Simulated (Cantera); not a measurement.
A perfectly stirred reactor is fed with CH4 : O2 : N2 : H2 = 1 : 4.88 : 53.7 : 1.2 (molar parts), at 1.40 bar; it is adiabatic with a 800 K inlet, and is followed from long to short residence time, starting on the burning branch (τ in s: 0.034, 0.016, 0.0077, 0.0036, 0.0017, 0.00081, 0.00038, 0.00018, 8.5e-05, 4e-05).

Model: GRI-Mech 3.0 (53 species, 325 reactions), integrated in Cantera.

One state of this run: T (K) = 1264; x CH4 = 0.000620; x O2 = 0.0422; x C2H2 = 1.67e-8; x N2O = 2.28e-7; x CH2CO = 3.73e-7; x H2O2 = 1.39e-6. x: mole fraction; the columns are a selection and need not sum to one.

**Question.** Which value of τ (s) does it belong to?
A. 0.0077
B. 0.016
C. 0.00081
D. 0.0017

**Answer.** D, 0.0017
